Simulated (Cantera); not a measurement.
Input: 1 mol Si₃N₄, a varied amount of C, 0.043 mol H₂, equilibrated at 1000 Pa.

Method: chemical equilibrium by Gibbs-energy minimisation in Cantera with the NASA 1993 tables (ideal gas, pure condensed phases). Candidate condensed phases: C, C₆H₆, C₇H₈, C₈H₁₈, Si, SiC, Si₃N₄; 105 gas species. Mutual solubility and eutectic melting of coexisting phases are not modelled. Rates play no part.

### Question
What condenses at these points (T in °C, n(C) in mol): (2202, 0.19); (2502, 0.13); (2652, 0.28); (1752, 0.042); (1302, 0.28); (1452, 0.02); (1602, 0.28)?

### Answer
| T (°C) | n(C) in mol | condensed phases | Si condensed (%) |
|---|---|---|---|
| 2202 | 0.19 | Si | 34.7 |
| 2502 | 0.13 | gas only | 0.0 |
| 2652 | 0.28 | gas only | 0.0 |
| 1752 | 0.042 | Si + SiC | 99.5 |
| 1302 | 0.28 | SiC + Si₃N₄ | 100.0 |
| 1452 | 0.02 | Si + SiC + Si₃N₄ | 100.0 |
| 1602 | 0.28 | Si + SiC | 99.9 |
